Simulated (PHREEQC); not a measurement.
PHREEQC input (ion-association model, wateq4f.dat):

```
SOLUTION 1
  temp 92
  units mmol/kgw
  pH 7 charge
  F 44.28
  N(-3) 0.28
END
```

Output (species under 1e-10 mol/kgw left out):

```
Initial solution 1.

-----------------------------Solution composition------------------------------

	Elements           Molality       Moles

	F                 4.428e-02   4.428e-02
	N(-3)             2.800e-04   2.800e-04

----------------------------Description of solution----------------------------

                                       pH  =   2.564      Charge balance
                                       pe  =   4.000
                        Activity of water  =   0.999
                 Ionic strength (mol/kgw)  =   3.196e-03
                       Mass of water (kg)  =   1.000e+00
                 Total alkalinity (eq/kg)  =  -4.400e-02
                       Temperature (°C)  =  92.00
                  Electrical balance (eq)  =  -3.288e-15
 Percent error, 100*(Cat-|An|)/(Cat+|An|)  =  -0.00
                               Iterations  =   9
                                  Total H  = 1.110576e+02
                                  Total O  = 5.550622e+01

----------------------------Distribution of species----------------------------

                                               Log       Log       Log    mole V
   Species          Molality    Activity  Molality  Activity     Gamma  cm³/mol

   H+              2.916e-03   2.732e-03    -2.535    -2.564    -0.028      0.00
   OH-             1.579e-10   1.469e-10    -9.802    -9.833    -0.031     (0)
   H2O             5.551e+01   9.992e-01     1.744    -0.000     0.000     18.69
F             4.428e-02
   HF              4.006e-02   4.009e-02    -1.397    -1.397     0.000     (0)
   F-              2.745e-03   2.555e-03    -2.561    -2.593    -0.031     (0)
   HF2-            4.511e-04   4.199e-04    -3.346    -3.377    -0.031     (0)
   H2F2            2.853e-04   2.856e-04    -3.545    -3.544     0.000     (0)
N(-3)         2.800e-04
   NH4+            2.800e-04   2.608e-04    -3.553    -3.584    -0.031     (0)
   NH3             2.504e-09   2.504e-09    -8.601    -8.601     0.000     (0)

------------------------------Saturation indices-------------------------------

  Phase               SI** log IAP   log K(365 K,   1 atm)

  H2(g)           -13.13    -16.51   -3.39  H2
  H2O(g)           -0.10     -0.00    0.09  H2O
  NH3(g)           -9.27     -8.60    0.67  NH3
  O2(g)           -38.58    -41.70   -3.11  O2

**For a gas, SI = log10(fugacity). Fugacity = pressure * phi / 1 atm.
  For ideal gases, phi = 1.
```

This is a speciation only: nothing precipitates in the calculation. Species that the database lacks are ignored. Constants without temperature data keep their 25 °C values here. Rows of some solids may be left out of the saturation table. The pe isn't typed and stays at its default of 4, so the indices of metals, sulfur and redox gases mean little. Solids whose constants lack an enthalpy keep their 25 °C log K in the table.
